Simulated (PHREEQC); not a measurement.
PHREEQC input (ion-association model, phreeqc.dat):

```
SOLUTION 1
  temp 25
  units mmol/kgw
  pH 7 charge
  F 11.34
  N(-3) 5.28
  Si 0.39
  P 0.59
  Cl 3.8
END
```

Output (species under 1e-12 mol/kgw left out):

```
Initial solution 1.

-----------------------------Solution composition------------------------------

	Elements           Molality       Moles

	Cl                3.800e-03   3.800e-03
	F                 1.134e-02   1.134e-02
	N(-3)             5.280e-03   5.280e-03
	P                 5.900e-04   5.900e-04
	Si                3.900e-04   3.900e-04

----------------------------Description of solution----------------------------

                                       pH  =   2.695      Charge balance
                                       pe  =   4.000
    Specific Conductance (µS/cm,  25°C)  = 1495
                        Density (g/cm³)  =   0.99728
                               Volume (L)  =   1.00325
                        Activity of water  =   1.000
                 Ionic strength (mol/kgw)  =   7.862e-03
                       Mass of water (kg)  =   1.000e+00
                 Total alkalinity (eq/kg)  =  -1.045e-02
                       Temperature (°C)  =  25.00
                  Electrical balance (eq)  =  -1.056e-14
 Percent error, 100*(Cat-|An|)/(Cat+|An|)  =  -0.00
                               Iterations  =  12
                                  Total H  = 1.110436e+02
                                  Total O  = 5.550858e+01

----------------------------Distribution of species----------------------------

                                               Log       Log       Log    mole V
   Species          Molality    Activity  Molality  Activity     Gamma  cm³/mol

   H+              2.192e-03   2.019e-03    -2.659    -2.695    -0.036      0.00
   OH-             5.509e-12   5.012e-12   -11.259   -11.300    -0.041     -4.05
   H2O             5.551e+01   9.996e-01     1.744    -0.000     0.000     18.07
Cl            3.800e-03
   Cl-             3.800e-03   3.460e-03    -2.420    -2.461    -0.041     18.13
F             1.134e-02
   HF              6.513e-03   6.525e-03    -2.186    -2.185     0.001     12.50
   F-              2.369e-03   2.155e-03    -2.625    -2.666    -0.041     -1.26
   SiF6-2          3.899e-04   2.710e-04    -3.409    -3.567    -0.158     42.79
   HF2-            5.921e-05   5.396e-05    -4.228    -4.268    -0.040     22.11
N(-3)         5.280e-03
   NH4+            5.280e-03   4.792e-03    -2.277    -2.320    -0.042     18.01
   NH3             1.350e-09   1.353e-09    -8.870    -8.869     0.001     24.42
P             5.900e-04
   H2PO4-          4.641e-04   4.242e-04    -3.333    -3.372    -0.039     33.27
   H3PO4           1.258e-04   1.261e-04    -3.900    -3.899     0.001     47.41
   HPO4-2          1.877e-08   1.305e-08    -7.727    -7.884    -0.158      6.93
Si            3.900e-04
   SiF6-2          3.899e-04   2.710e-04    -3.409    -3.567    -0.158     42.79
   H4SiO4          1.072e-07   1.074e-07    -6.970    -6.969     0.001     52.08

------------------------------Saturation indices-------------------------------

  Phase               SI** log IAP   log K(298 K,   1 atm)

  Chalcedony       -3.42     -6.97   -3.55  SiO2
  H2(g)           -13.44    -16.54   -3.10  H2
  H2O(g)           -1.50     -0.00    1.50  H2O
  NH3(g)          -10.67     -8.87    1.80  NH3
  O2(g)           -56.41    -59.30   -2.89  O2
  Quartz           -2.99     -6.97   -3.98  SiO2
  SiO2(a)          -4.26     -6.97   -2.71  SiO2

**For a gas, SI = log10(fugacity). Fugacity = pressure * phi / 1 atm.
  For ideal gases, phi = 1.
```

This is a speciation only: nothing precipitates in the calculation. SiF6-2 is the database's only silicon fluoride. Rows of some solids may be left out of the saturation table. The pe isn't typed and stays at its default of 4, so the indices of metals, sulfur and redox gases mean little. The printed conductance leaves out ions that have no diffusion coefficient in the database.
